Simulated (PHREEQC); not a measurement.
TMAH is added in steps, without added water, to 1 kg of water holding 0.0021 mol/kgw HF, 0.0046 mol/kgw NaF and 0.059 mol/kgw H2SO4, at 75 °C. Oxygen alone is held at its pressure in air (log pO2 = -0.68). CO2 from the air is kept out. Only these solids could form: Mirabilite.

Base run: PHREEQC, ion-association model, wateq4f.dat. Each further column changes one thing. The table gives F- (mol/kgw).

```tsv
TMAH added (mol)	base	NaF replaced by NaAsO2 at the same molality	H2SO4 from 0.059 to 0.0649 mol/kgw	HF left out	no solid may form
0	4.38e-5	1.38e-5	4.04e-5	3.01e-5	4.38e-5
0.014	5.54e-5	1.75e-5	5.00e-5	3.81e-5	5.54e-5
0.021	6.34e-5	2.00e-5	[?]	4.36e-5	6.34e-5
0.035	8.70e-5	2.75e-5	7.47e-5	[?]	8.70e-5
0.042	0.000105	3.30e-5	8.78e-5	7.20e-5	0.000105
0.056	0.000160	5.05e-5	[?]	0.000110	0.000160
0.063	0.000203	6.42e-5	0.000157	0.000140	0.000203
0.077	0.000344	0.000110	0.000248	[?]	0.000344
0.084	0.000464	0.000149	[?]	0.000321	0.000464
0.098	0.000949	0.000313	0.000563	0.000666	0.000949
0.105	0.00152	0.000529	0.000786	0.00109	0.00152
0.119	0.00595	0.00209	0.00191	0.00458	0.00595
0.126	0.00668	0.00209	[?]	0.00458	0.00668
0.14	0.00668	0.00209	0.00668	0.00459	0.00668
```

**Question.** Fill in the missing entries.

**Answer.** 
- 0.021, H2SO4 from 0.059 to 0.0649 mol/kgw: 5.64e-5
- 0.035, HF left out: 5.99e-5
- 0.056, H2SO4 from 0.059 to 0.0649 mol/kgw: 0.000127
- 0.077, HF left out: 0.000238
- 0.084, H2SO4 from 0.059 to 0.0649 mol/kgw: 0.000320
- 0.126, H2SO4 from 0.059 to 0.0649 mol/kgw: 0.00362

(CH3)4N+ isn't in the database: it is added as a free cation with an ion size of 4 Å. Constants without temperature data keep their 25 °C values here. Solids allowed in the column 'NaF replaced by NaAsO2 at the same molality': Arsenolite, Mirabilite.
